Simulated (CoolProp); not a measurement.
The fluid at 402.99 K and 0.03 MPa expands adiabatically to 0.0032 MPa with isentropic efficiency 0.8. The same conditions are run with several fluids, on thermodynamics alone (safety and materials aside).

Model: reference Helmholtz-energy equation of state of each fluid (1,2-dichloroethane: Thol 2015; CHF3 (R23): Penoncello 2003; nitrogen: Span 2000; dimethyl ether: Wu 2011; carbonyl sulfide: Lemmon 2006), in CoolProp.

Rank 1,2-dichloroethane, CHF3 (R23), nitrogen, dimethyl ether, carbonyl sulfide by work (kJ/kg), highest first.

nitrogen (158), dimethyl ether (115), carbonyl sulfide (81.3), CHF3 (R23) (73.2), 1,2-dichloroethane (54.5)

```
fluid               final temperature (K)  final density (kg/m³)
------------------  ---------------------  ---------------------
1,2-dichloroethane                  341.6                  0.112
CHF3 (R23)                          313.0                 0.0861
nitrogen                            250.9                 0.0430
dimethyl ether                      332.2                 0.0534
carbonyl sulfide                    291.0                 0.0795
```
